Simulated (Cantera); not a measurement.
Standard-state values (1 bar) from the NASA 1993 polynomials, evaluated with Cantera. Values are per mole of reaction as written; species without (g) are pure solids or liquids, kept so even where they would boil at 1 bar.

2 CrO3(g) + 2 NH3(g) → 6 H(g) + 2 CrN + 3 O2(g)

```tsv
T (K)	ΔH° (kJ)	ΔS° (J/K)	ΔG° (kJ)	log10 K
300	1751.3	461.1	1613.0	-280.84
1373	?	?	?	?
1423	1837.1	594.0	991.8	-36.41
1473	1839.8	595.9	962.1	-34.12
1523	?	?	?	?
1573	1845.1	599.4	902.3	-29.96
1623	1847.7	601.0	872.3	-28.07
```

### Question
What belongs in the gaps?

### Answer

- 1373, ΔH° (kJ): 1834.4
- 1373, ΔS° (J/K): 592.1
- 1373, ΔG° (kJ): 1021.5
- 1373, log10 K: -38.86
- 1523, ΔH° (kJ): 1842.5
- 1523, ΔS° (J/K): 597.7
- 1523, ΔG° (kJ): 932.2
- 1523, log10 K: -31.97
